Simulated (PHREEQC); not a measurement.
## Spent oxide etchant: an equilibrium model

A solution holds 78 mmol/kgw NH4HF2, 22 mmol/kgw (NH4)2SiF6, 49 mmol/kgw H3PO4 and 0.26 mmol/kgw H2SO4, at 25 °C. Closed to the air; pH follows from the charge balance.

Model: ion-association model, phreeqc.dat, run in PHREEQC.

Each row changes one thing in this solution. No solid was allowed to form.

| case | pH | ionic strength (mol/kgw) | HF (mol/kgw) | H2PO4- (mol/kgw) | F- (mol/kgw) | HF2- (mol/kgw) |
|---|---|---|---|---|---|---|
| as made | 2.53 | 0.148 | 0.0998 | 0.0371 | 0.0319 | 0.0121 |
| temperature from 25 to 85 °C | 2.94 | 0.146 | 0.105 | … | 0.0270 | 0.0119 |
| 0.025 mol/kgw HF added | 2.45 | 0.148 | … | 0.0354 | 0.0319 | … |
| diluted 2-fold with water | 2.62 | 0.0749 | 0.0518 | 0.0192 | 0.0187 | 0.00372 |
| temperature from 25 to 60 °C | 2.75 | 0.146 | 0.102 | 0.0385 | 0.0285 | 0.0127 |
| H2SO4 from 0.00026 to 0.000234 mol/kgw | 2.53 | 0.148 | 0.0998 | 0.0371 | 0.0319 | 0.0122 |
| (NH4)2SiF6 replaced by (CH3)4NF at the same molality | 2.70 | 0.102 | 0.0991 | … | 0.0449 | 0.0170 |
| H3PO4 from 0.049 to 0.0245 mol/kgw | 2.76 | 0.146 | … | 0.0206 | 0.0449 | 0.0142 |

Task: What belongs in the gaps?

Result: 
- temperature from 25 to 85 °C, H2PO4- (mol/kgw): 0.0401
- 0.025 mol/kgw HF added, HF (mol/kgw): 0.120
- 0.025 mol/kgw HF added, HF2- (mol/kgw): 0.0146
- (NH4)2SiF6 replaced by (CH3)4NF at the same molality, H2PO4- (mol/kgw): 0.0400
- H3PO4 from 0.049 to 0.0245 mol/kgw, HF (mol/kgw): 0.0828

At this temperature some constants are extrapolated from 25 °C, and those without enthalpy data are left unchanged. SiF6-2 is the database's only silicon fluoride.
